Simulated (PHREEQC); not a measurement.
A solution holds 0.0028 mol NaOH, 0.016 mol H3BO3 and 0.022 mol Na2CO3 per kg of water, at 25 °C. Closed to the air; pH follows from the charge balance.

Model: ion-association model, wateq4f.dat, run in PHREEQC.

Question: Give the saturation index SI = log(IAP/K) of Natron (Na2CO3:10H2O), Nahcolite (NaHCO3), before anything precipitates. Which could form?

Answer: Natron -4.02; Nahcolite -2.94. All of them are undersaturated. (pH 9.94.)
